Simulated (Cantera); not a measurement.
# Reactions in the system N-O-V

Cantera with NASA thermochemical tables; ideal gases at 1 bar, condensed phases pure. Values are per mole of reaction as written; species without (g) are pure solids or liquids, kept so even where they would boil at 1 bar. VN, VO: taken at fixed stoichiometry.

5 O(g) + 2 V → V2O5

```json
[
 {"T (K)": "300", "ΔH° (kJ)": "-2796.5", "ΔS° (J/K)": "-732.8", "ΔG° (kJ)": "-2576.7", "log10 K": "448.63", "condensed phases": "V(s), V2O5(s)"},
 {"T (K)": "800", "ΔH° (kJ)": "-2795.8", "ΔS° (J/K)": "-734.6", "ΔG° (kJ)": "-2208.1", "log10 K": "144.17", "condensed phases": "V(s), V2O5(s)"},
 {"T (K)": "900", "ΔH° (kJ)": "-2794.2", "ΔS° (J/K)": "-732.7", "ΔG° (kJ)": "-2134.7", "log10 K": "123.89", "condensed phases": "V(s), V2O5(s)"},
 {"T (K)": "1000", "ΔH° (kJ)": "-2727.4", "ΔS° (J/K)": "-662.0", "ΔG° (kJ)": "-2065.5", "log10 K": "107.89", "condensed phases": "V(s), V2O5(l)"},
 {"T (K)": "1100", "ΔH° (kJ)": "-2724.9", "ΔS° (J/K)": "-659.5", "ΔG° (kJ)": "-1999.4", "log10 K": "94.94", "condensed phases": "V(s), V2O5(l)"},
 {"T (K)": "1200", "ΔH° (kJ)": "-2722.5", "ΔS° (J/K)": "-657.5", "ΔG° (kJ)": "-1933.5", "log10 K": "84.16", "condensed phases": "V(s), V2O5(l)"},
 {"T (K)": "1300", "ΔH° (kJ)": "-2720.3", "ΔS° (J/K)": "-655.7", "ΔG° (kJ)": "-1867.9", "log10 K": "75.05", "condensed phases": "V(s), V2O5(l)"},
 {"T (K)": "1400", "ΔH° (kJ)": "-2718.3", "ΔS° (J/K)": "-654.2", "ΔG° (kJ)": "-1802.4", "log10 K": "67.25", "condensed phases": "V(s), V2O5(l)"}
]
```

2 VO + 4 NO(g) → V2O4 + 2 N2O(g)

| T (K) | ΔH° (kJ) | ΔS° (J/K) | ΔG° (kJ) | log10 K |
|---|---|---|---|---|
| 300 | -765.5 | -377.7 | -652.2 | 113.56 |
| 800 | -752.5 | -345.6 | -476.0 | 31.08 |
| 900 | -751.0 | -343.9 | -441.5 | 25.62 |
| 1000 | -749.6 | -342.4 | -407.2 | 21.27 |
| 1100 | -748.2 | -341.0 | -373.0 | 17.71 |
| 1200 | -746.9 | -339.9 | -339.0 | 14.76 |
| 1300 | -745.6 | -338.9 | -305.1 | 12.26 |
| 1400 | -744.5 | -338.1 | -271.2 | 10.12 |

2 V2O5 + 6 VN → 3 N2(g) + 10 VO

```
T (K)  ΔH° (kJ)  ΔS° (J/K)  ΔG° (kJ)  log10 K       condensed phases
-----  --------  ---------  --------  -------  ---------------------
300        86.4      481.0     -57.9    10.08  V2O5(s), VN(s), VO(s)
800        91.6      494.9    -304.4    19.87  V2O5(s), VN(s), VO(s)
900        92.2      495.7    -353.9    20.54  V2O5(s), VN(s), VO(s)
1000      -36.6      359.1    -395.7    20.67  V2O5(l), VN(s), VO(s)
1100      -36.2      359.5    -431.6    20.50  V2O5(l), VN(s), VO(s)
1200      -34.7      360.8    -467.6    20.36  V2O5(l), VN(s), VO(s)
1300      -32.1      362.9    -503.8    20.24  V2O5(l), VN(s), VO(s)
1400      -28.5      365.6    -540.2    20.16  V2O5(l), VN(s), VO(s)
```
